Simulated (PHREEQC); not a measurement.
Synthetic water in mg/kgw, 40 °C, pH 6.7, pe 2.9:

```
constituent         mg/kgw
------------------  ------
Na                      40
K                    0.241
Ca                     112
Mg                    51.9
Cl                     184
S(6) as SO4           47.2
Alkalinity as HCO3     349
Ba                   0.803
Mn(2)                 1.61
Li                   0.757
N(-3) as NH4         0.711
```

Cl is adjusted to close the charge balance.
Valence states are taken as typed.

Computed with PHREEQC (ion-association model, phreeqc.dat).

No solid was allowed to form.

Question: Order these Ca species by the share of Ca that they hold, largest first: CaHCO3+, CaCO3, Ca+2, CaSO4.

Answer: Ca+2 (93 %), CaHCO3+ (4.6 %), CaSO4 (2.3 %), CaCO3 (0.20 %)

Question: Order these C species by the share of C that they hold, largest first: CaHCO3+, MgHCO3+, HCO3-, CO2.

Answer: HCO3- (72 %), CO2 (25 %), CaHCO3+ (1.7 %), MgHCO3+ (1.1 %)

The pH is 6.70 and the ionic strength 0.0162 mol/kgw. Examples of supersaturated solids here: Rhodochrosite, Barite. Others may be too. Complexes and solids missing from the database can't appear. Constants without temperature data keep their 25 °C values here.
